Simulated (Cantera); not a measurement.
A Cantera script and its output.

```python
import numpy as np
import cantera as ct

gas = ct.Solution("gri30.yaml")


def delay(T, t_max=10):
    gas.TPX = T, 3700000, {'C3H8': 1, 'O2': 7.25, 'N2': 18.8, 'H2O': 1}
    reactor = ct.IdealGasReactor(gas, clone=False)
    net = ct.ReactorNet([reactor])
    net.rtol, net.atol = 1e-8, 1e-16
    while net.time < t_max:
        t_old, T_old = net.time, reactor.T
        net.step()
        if reactor.T > T + 400:  # ignition: a rise of 400 K
            return t_old + (T + 400 - T_old) / (reactor.T - T_old) * (net.time - t_old)
    return np.nan


taus = []
for T in [1198, 1273, 1348, 1423, 1498]:
    taus.append(delay(T))
    print(f"T0 = {T:6g} K   tau = {taus[-1]:.4e} s")

# d ln(tau) / d ln(k), from doubling and halving each rate constant
T, sens = 1198, []
for i in range(gas.n_reactions):
    gas.set_multiplier(2.0, i)
    up = delay(T)
    gas.set_multiplier(0.5, i)
    down = delay(T)
    gas.set_multiplier(1.0, i)
    sens.append((np.log(up / down) / np.log(4.0), gas.reaction(i).equation))
sens.sort(key=lambda x: -abs(x[0]))
print(f"sensitivities at {T} K")
for s, eq in sens[:10]:
    print(f"{s:8.3f}  {eq}")
```

Result:

```
T0 =   1198 K   tau = 4.2623e-04 s
T0 =   1273 K   tau = 1.3584e-04 s
T0 =   1348 K   tau = 4.6673e-05 s
T0 =   1423 K   tau = 1.7584e-05 s
T0 =   1498 K   tau = 7.3803e-06 s
sensitivities at 1198 K
   0.490  2 CH3 (+M) <=> C2H6 (+M)
  -0.478  CH3 + HO2 <=> CH3O + OH
  -0.269  C2H5 + CH3 (+M) <=> C3H8 (+M)
  -0.202  CH2O + O2 <=> HCO + HO2
  -0.199  CH3 + O2 <=> CH3O + O
   0.179  C3H8 + H <=> C3H7 + H2
  -0.174  CH3 + O2 <=> CH2O + OH
   0.173  2 HO2 <=> H2O2 + O2
   0.170  C3H8 + OH <=> C3H7 + H2O
  -0.125  CH2O + CH3 <=> CH4 + HCO
```

Cantera simulation using GRI-Mech 3.0 (53 species, 325 reactions); the numbers are that mechanism's predictions, not measurements. GRI-Mech 3.0 was tuned for natural gas; its chemistry of propane as a main component is partial and can be far from experiment. The pressure lies above the range GRI-Mech 3.0 was tuned for (to about 10 atm).
